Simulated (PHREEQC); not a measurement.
Alkaline etch or developer: an equilibrium model

Dissolve 0.014 mol TMAH and 6.6e-05 mol Na2SiO3 per kg of water at 25 °C. Closed to the air; pH follows from the charge balance.

Computed with PHREEQC (ion-association model, phreeqc.dat).

Question: Give the saturation index SI = log(IAP/K) of Quartz (SiO2), SiO2(a) (SiO2), Chalcedony (SiO2), before anything precipitates. Which could form?

Answer: Quartz -2.56; SiO2(a) -3.83; Chalcedony -2.99. All of them are undersaturated. (pH 12.09.)

(CH3)4N+ isn't in the database: it is added as a free cation with an ion size of 4 Å.
